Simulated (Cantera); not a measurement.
Feed: 1 mol Si, 0.012 mol Br2, held at 900 K and 100 Torr.

Cantera equilibrium calculation (NASA polynomials, part measured and part estimated; ideal gas, pure solids and liquids). Candidate condensed phases: Br2, Si; 9 gas species. The tables' values for SiBr3 are old estimates; treat these amounts as uncertain. Rates play no part.

Base state: SiBr4 0.998, SiBr3 0.00105, SiBr2 0.000645 (mole fractions); condensed: Si(s).

Task: What changes in the equilibrium state with this change: 0.029 mol H2O added?

Result: 
```json
[
 {"species": "H2", "before": "0", "after": "0.813"},
 {"species": "SiBr4", "before": "0.998", "after": "0.157"},
 {"species": "HBr", "before": "0", "after": "0.0160"},
 {"species": "SiHBr3", "before": "0", "after": "0.0128"},
 {"species": "SiH2Br2", "before": "0", "after": "0.000491"},
 {"species": "SiBr3", "before": "0.00105", "after": "0.000264"},
 {"species": "SiBr2", "before": "0.000645", "after": "0.000256"},
 {"species": "Si(s), mol", "before": "0.994", "after": "0.980"},
 {"species": "SiO2(β-quartz), mol", "before": "0", "after": "0.0145"}
]
```
Further candidate phases: H2O, SiO2.

Task: What changes in the equilibrium state with this change: temperature from 900 K to 1123.15 K?

Result: 
| species | before | after |
|---|---|---|
| SiBr4 | 0.998 | 0.949 |
| SiBr2 | 0.000645 | 0.0338 |
| SiBr3 | 0.00105 | 0.0174 |
| Br | 3.91e-8 | 1.21e-5 |
| Si(s), mol | 0.994 | 0.994 |
